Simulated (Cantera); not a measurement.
Input (Python, Cantera):

```python
import numpy as np
import cantera as ct

gas = ct.Solution("gri30.yaml")
gas.TPX = 575, 101325, {'C2H4': 1, 'O2': 2.14, 'N2': 8.06}
flame = ct.FreeFlame(gas, width=0.04)
flame.set_refine_criteria(ratio=3, slope=0.08, curve=0.16)
flame.transport_model = "mixture-averaged"
flame.solve(loglevel=0, auto=True)
z, T = flame.grid, flame.T
thick = (T[-1] - T[0]) / np.gradient(T, z).max()
show = ['C2H4', 'O2', 'CO2', 'H2', 'C2H6', 'CH4']
print(f"laminar burning velocity  {flame.velocity[0] * 100:.3f} cm/s")
print(f"burnt temperature         {T[-1]:.1f} K")
print(f"thermal thickness         {thick * 1e3:.4f} mm")
print(f"grid points               {len(z)}")
z0 = z[flame.heat_release_rate.argmax()]
print(f"{'z/mm':>9s}{'T/K':>9s}{'u/(m/s)':>9s}" + "".join(f"{s:>11s}" for s in show))
rows = []
for k in (-3, -2, -1.5, -1, -0.5, -0.25, 0, 0.25, 0.5, 1, 2, 4, 8):
    zz = z0 + k * thick
    rows.append([k * thick, np.interp(zz, z, T), np.interp(zz, z, flame.velocity),
                 *(np.interp(zz, z, flame.X[gas.species_index(s)]) for s in show)])
    print(f"{rows[-1][0] * 1e3:9.3f}{rows[-1][1]:9.1f}{rows[-1][2]:9.3f}" + "".join(f"{x:11.3e}" for x in rows[-1][3:]))
```

Result:

```
laminar burning velocity  239.507 cm/s
burnt temperature         2422.5 K
thermal thickness         0.2237 mm
grid points               152
     z/mm      T/K  u/(m/s)       C2H4         O2        CO2         H2       C2H6        CH4
   -0.671    575.0    2.396  8.925e-02  1.910e-01  4.755e-09  4.200e-04  7.141e-10  3.715e-08
   -0.447    575.2    2.399  8.915e-02  1.907e-01  1.115e-07  1.628e-03  1.813e-08  5.701e-07
   -0.336    576.1    2.408  8.896e-02  1.903e-01  1.083e-06  3.617e-03  1.898e-07  3.734e-06
   -0.224    588.1    2.471  8.822e-02  1.884e-01  2.172e-05  8.725e-03  4.304e-06  4.004e-05
   -0.112    811.6    3.481  7.810e-02  1.681e-01  1.020e-03  2.196e-02  2.172e-04  7.141e-04
   -0.056   1216.6    5.345  5.410e-02  1.290e-01  4.539e-03  3.182e-02  4.029e-04  1.811e-03
    0.000   1648.3    7.436  2.241e-02  8.101e-02  1.095e-02  4.004e-02  1.353e-04  1.893e-03
    0.056   1953.6    8.962  4.536e-03  4.447e-02  1.882e-02  4.195e-02  1.178e-05  9.730e-04
    0.112   2119.1    9.772  4.497e-04  2.300e-02  2.710e-02  3.972e-02  4.614e-07  3.055e-04
    0.224   2208.0   10.162  1.267e-06  7.510e-03  4.124e-02  3.647e-02  5.935e-10  1.396e-05
    0.447   2235.1   10.235  2.554e-11  3.281e-03  5.335e-02  3.769e-02  1.756e-15  2.123e-08
    0.895   2260.0   10.320  2.242e-15  2.532e-03  5.683e-02  3.869e-02  4.873e-21  3.046e-12
    1.789   2293.0   10.445  1.508e-19  1.985e-03  5.741e-02  3.860e-02  2.885e-25  2.790e-14
```

Computed with Cantera and GRI-Mech 3.0 (53 species, 325 reactions). GRI-Mech 3.0 was tuned for natural gas; its chemistry of ethylene as a main component is partial and can be far from experiment. Burning velocities carry a grid error of a few per cent, more on coarse grids.
